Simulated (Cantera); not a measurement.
Cantera run, input and output.

```python
import numpy as np
import cantera as ct

gas = ct.Solution("gri30.yaml")
gas.TPX = 800, 510000, {'C2H6': 1, 'O2': 4.49, 'N2': 16.9}
inlet = ct.Reservoir(gas, clone=True)
gas.equilibrate("HP")  # start burning
reactor = ct.IdealGasConstPressureReactor(gas, energy="on", clone=False)
exhaust = ct.Reservoir(gas, clone=True)
tau = [0.043, 0.019, 0.0084, 0.0037, 0.0016, 0.00072, 0.00032, 0.00014, 6.2e-05, 2.7e-05, 1.2e-05][0]
for a, b in ((inlet, reactor), (reactor, exhaust)):
    ct.MassFlowController(a, b, mdot=lambda t: reactor.mass / tau)
net = ct.ReactorNet([reactor])
show = ['C2H6', 'O2', 'HCN', 'H', 'HCO', 'CO2']

rows = []
print(f"{'tau/s':>10s}{'T/K':>9s}" + "".join(f"{s:>11s}" for s in show))
for tau in [0.043, 0.019, 0.0084, 0.0037, 0.0016, 0.00072, 0.00032, 0.00014, 6.2e-05, 2.7e-05, 1.2e-05]:
    net.initial_time = 0.0
    net.advance(30 * tau)
    before = gas.X
    net.advance(40 * tau)
    drift = np.max(np.abs(gas.X - before) / (gas.X + 1e-9))
    rows.append([gas.T, *gas[show].X, drift])
    print(f"{tau:10.3e}{gas.T:9.1f}" + "".join(f"{x:11.3e}" for x in gas[show].X))
```

It prints:

```
     tau/s      T/K       C2H6         O2        HCN          H        HCO        CO2
 4.300e-02   2354.1  7.984e-08  4.128e-02  1.128e-07  1.674e-04  7.529e-09  8.395e-02
 1.900e-02   2355.1  1.773e-07  4.201e-02  1.759e-07  1.783e-04  1.655e-08  8.378e-02
 8.400e-03   2354.1  3.918e-07  4.274e-02  2.383e-07  2.000e-04  3.695e-08  8.346e-02
 3.700e-03   2348.8  8.632e-07  4.342e-02  2.896e-07  2.456e-04  8.311e-08  8.280e-02
 1.600e-03   2335.6  1.906e-06  4.419e-02  3.289e-07  3.475e-04  1.903e-07  8.151e-02
 7.200e-04   2312.8  3.962e-06  4.518e-02  3.588e-07  5.480e-04  4.198e-07  7.940e-02
 3.200e-04   2277.2  8.162e-06  4.662e-02  3.965e-07  9.252e-04  9.457e-07  7.621e-02
 1.400e-04   2227.5  1.695e-05  4.871e-02  4.724e-07  1.554e-03  2.189e-06  7.177e-02
 6.200e-05   2165.0  3.564e-05  5.166e-02  6.253e-07  2.415e-03  5.038e-06  6.599e-02
 2.700e-05   2084.1  8.274e-05  5.647e-02  9.396e-07  3.341e-03  1.187e-05  5.762e-02
 1.200e-05   1965.7  2.580e-04  6.670e-02  1.694e-06  3.447e-03  2.824e-05  4.280e-02
```

Cantera simulation using GRI-Mech 3.0 (53 species, 325 reactions); the numbers are that mechanism's predictions, not measurements.
